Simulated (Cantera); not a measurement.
A perfectly stirred reactor is fed with C2H6 : O2 : N2 = 0.021 : 0.0088 : 1 (molar parts), at 7500 Torr; it is held at 1200 K, and followed from long to short residence time.

Model: GRI-Mech 3.0 (53 species, 325 reactions), integrated in Cantera. GRI-Mech 3.0 stops at C3 and has no aromatics, soot or wall deposition, so with more carbon than oxygen in the feed, carbon stays in small species such as C2H2 where larger ones or solid carbon would form.

**Question.** What does this change do: temperature 1200 to 1600 K?

**Answer.** 
| quantity | before | after |
|---|---|---|
| x(C2H6) at τ = 2.70 s | 0.000398 | 2.61e-6 |
| x(O2) at τ = 2.70 s | 6.35e-5 | 8.80e-6 |
| x(CH3) at τ = 2.70 s | 1.04e-6 | 7.97e-6 |
| x(CH2O) at τ = 2.70 s | 6.73e-6 | 5.18e-8 |
| x(CO2) at τ = 2.70 s | 0.00117 | 0.000452 |
| x(C2H6) at τ = 57.0 ms | 0.00188 | 5.53e-5 |
| x(O2) at τ = 57.0 ms | 0.000517 | 0.000258 |
| x(CH3) at τ = 57.0 ms | 4.55e-6 | 3.39e-5 |
| x(CH2O) at τ = 57.0 ms | 6.74e-5 | 2.05e-6 |
| x(CO2) at τ = 57.0 ms | 0.000722 | 0.000613 |

**Question.** What does this change do: temperature 1200 to 1175 K?

**Answer.** 
| quantity | before | after |
|---|---|---|
| x(C2H6) at τ = 2.70 s | 0.000398 | 0.000546 |
| x(O2) at τ = 2.70 s | 6.35e-5 | 6.82e-5 |
| x(CH3) at τ = 2.70 s | 1.04e-6 | 8.87e-7 |
| x(CH2O) at τ = 2.70 s | 6.73e-6 | 8.76e-6 |
| x(CO2) at τ = 2.70 s | 0.00117 | 0.00129 |
| x(C2H6) at τ = 57.0 ms | 0.00188 | 0.00241 |
| x(O2) at τ = 57.0 ms | 0.000517 | 0.000570 |
| x(CH3) at τ = 57.0 ms | 4.55e-6 | 3.92e-6 |
| x(CH2O) at τ = 57.0 ms | 6.74e-5 | 8.96e-5 |
| x(CO2) at τ = 57.0 ms | 0.000722 | 0.000763 |

**Question.** What does this change do: temperature 1200 to 1425 K?

**Answer.** 
| quantity | before | after |
|---|---|---|
| x(C2H6) at τ = 2.70 s | 0.000398 | 2.39e-5 |
| x(O2) at τ = 2.70 s | 6.35e-5 | 4.26e-5 |
| x(CH3) at τ = 2.70 s | 1.04e-6 | 4.08e-6 |
| x(CH2O) at τ = 2.70 s | 6.73e-6 | 7.24e-7 |
| x(CO2) at τ = 2.70 s | 0.00117 | 0.000881 |
| x(C2H6) at τ = 57.0 ms | 0.00188 | 0.000228 |
| x(O2) at τ = 57.0 ms | 0.000517 | 0.000354 |
| x(CH3) at τ = 57.0 ms | 4.55e-6 | 1.27e-5 |
| x(CH2O) at τ = 57.0 ms | 6.74e-5 | 8.17e-6 |
| x(CO2) at τ = 57.0 ms | 0.000722 | 0.000604 |
